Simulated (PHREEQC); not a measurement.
Part of a PHREEQC output (ion-association model, wateq4f.dat) (species under 1e-09 mol/kgw left out):

```
Initial solution 1.

-----------------------------Solution composition------------------------------

	Elements           Molality       Moles

	B                 2.500e-03   2.500e-03
	Mn(2)             6.000e-05   6.000e-05
	S(6)              6.760e-03   6.760e-03
	Zn                6.700e-03   6.700e-03

----------------------------Description of solution----------------------------

                                       pH  =   5.264      Charge balance
                                       pe  =   4.000
                        Activity of water  =   1.000
                 Ionic strength (mol/kgw)  =   1.831e-02
                       Mass of water (kg)  =   1.000e+00
                 Total alkalinity (eq/kg)  =   5.174e-14
                       Temperature (°C)  =  67.00
                  Electrical balance (eq)  =   3.951e-13
 Percent error, 100*(Cat-|An|)/(Cat+|An|)  =   0.00
                               Iterations  =   6
                                  Total H  = 1.110200e+02
                                  Total O  = 5.554077e+01

----------------------------Distribution of species----------------------------

                                               Log       Log       Log    mole V
   Species          Molality    Activity  Molality  Activity     Gamma  cm³/mol

   H+              6.162e-06   5.451e-06    -5.210    -5.264    -0.053      0.00
   OH-             2.833e-08   2.440e-08    -7.548    -7.613    -0.065     (0)
   H2O             5.551e+01   9.998e-01     1.744    -0.000     0.000     18.39
B             2.500e-03
   H3BO3           2.499e-03   2.510e-03    -2.602    -2.600     0.002     (0)
   H2BO3-          6.058e-07   5.188e-07    -6.218    -6.285    -0.067     (0)
Mn(2)         6.000e-05
   Mn+2            3.912e-05   2.273e-05    -4.408    -4.643    -0.236     (0)
   MnSO4           2.087e-05   2.096e-05    -4.680    -4.679     0.002     (0)
   MnOH+           2.480e-09   2.154e-09    -8.606    -8.667    -0.061     (0)
S(6)          6.760e-03
   SO4-2           4.519e-03   2.569e-03    -2.345    -2.590    -0.245     (0)
   ZnSO4           2.097e-03   2.106e-03    -2.678    -2.676     0.002     (0)
   Zn(SO4)2-2      5.920e-05   3.313e-05    -4.228    -4.480    -0.252     (0)
   MnSO4           2.087e-05   2.096e-05    -4.680    -4.679     0.002     (0)
   HSO4-           4.473e-06   3.875e-06    -5.349    -5.412    -0.062     (0)
Zn            6.700e-03
   Zn+2            4.533e-03   2.634e-03    -2.344    -2.579    -0.236     (0)
   ZnSO4           2.097e-03   2.106e-03    -2.678    -2.676     0.002     (0)
   Zn(SO4)2-2      5.920e-05   3.313e-05    -4.228    -4.480    -0.252     (0)
   ZnOH+           9.996e-06   8.646e-06    -5.000    -5.063    -0.063     (0)
   Zn(OH)2         1.111e-09   1.115e-09    -8.954    -8.953     0.002     (0)

------------------------------Saturation indices-------------------------------

  Phase               SI** log IAP   log K(340 K,   1 atm)

  Bianchite        -3.39     -5.17   -1.78  ZnSO4:6H2O
  Birnessite      -19.19     24.41   43.60  MnO2
  Goslarite        -3.51     -5.17   -1.66  ZnSO4:7H2O
  H2(g)           -18.53    -21.84   -3.31  H2
  H2O(g)           -0.56     -0.00    0.56  H2O
  Hausmannite     -15.74     36.18   51.92  Mn3O4
  Manganite       -10.19     15.15   25.34  MnOOH
  MnSO4            -8.50     -7.23    1.27  MnSO4
  Nsutite         -18.15     24.41   42.56  MnO2
  O2(g)           -33.74    -36.83   -3.08  O2
  Pyrochroite      -9.32      5.88   15.20  Mn(OH)2
  Pyrolusite      -11.08     24.41   35.49  MnO2
  Zincite(c)       -1.21      7.95    9.16  ZnO
  Zincosite        -6.44     -5.17    1.27  ZnSO4
  Zn(OH)2-a        -4.50      7.95   12.45  Zn(OH)2
  Zn(OH)2-b        -3.80      7.95   11.75  Zn(OH)2
  Zn(OH)2-c        -4.25      7.95   12.20  Zn(OH)2
  Zn(OH)2-e        -3.55      7.95   11.50  Zn(OH)2
  Zn(OH)2-g        -3.76      7.95   11.71  Zn(OH)2
  Zn2(OH)2SO4      -4.72      2.78    7.50  Zn2(OH)2SO4
  Zn3O(SO4)2      -15.80     -2.39   13.41  ZnO:2ZnSO4
  Zn4(OH)6SO4      -9.73     18.67   28.40  Zn4(OH)6SO4
  ZnMetal         -33.01    -10.58   22.43  Zn
  ZnO(a)           -3.36      7.95   11.31  ZnO
  ZnSO4:H2O        -3.64     -5.17   -1.53  ZnSO4:H2O

**For a gas, SI = log10(fugacity). Fugacity = pressure * phi / 1 atm.
  For ideal gases, phi = 1.
```

Question: What share of the Zn does its main species hold, and what mean charge does dissolved Zn carry?

Answer: Zn+2 holds 68 % of the Zn; over all its species the charge per Zn is 1.34.

This is a speciation only: nothing precipitates in the calculation. Species that the database lacks are ignored. Constants without temperature data keep their 25 °C values here. Rows of some solids may be left out of the saturation table. The pe isn't typed and stays at its default of 4, so the indices of metals, sulfur and redox gases mean little. Solids whose constants lack an enthalpy keep their 25 °C log K in the table.
